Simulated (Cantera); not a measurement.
A perfectly stirred reactor is fed with C2H6 : O2 : N2 = 1 : 5.22 : 19.6 (molar parts), equivalence ratio 0.67, at 13.8 atm; it is adiabatic with a 650 K inlet, and is followed from long to short residence time, starting on the burning branch (τ in s: 0.28, 0.087, 0.027, 0.0086, 0.0027, 0.00084, 0.00026, 8.3e-05, 2.6e-05).

Cantera simulation using GRI-Mech 3.0 (53 species, 325 reactions); the numbers are that mechanism's predictions, not measurements. The pressure lies above the range GRI-Mech 3.0 was tuned for (to about 10 atm).

One state of this run: T (K) = 2091; x C2H6 = 2.02e-6; x O2 = 0.0653; x C2H4 = 6.38e-6; x H2O = 0.113; x CH3 = 2.44e-6; x CH2 = 9.36e-8; x C2H2 = 5.50e-6. x: mole fraction; the columns are a selection and need not sum to one.

Q: Which value of τ (s) does it belong to?
A. 0.00084
B. 0.027
C. 0.0027
D. 8.3e-5

A: C, 0.0027
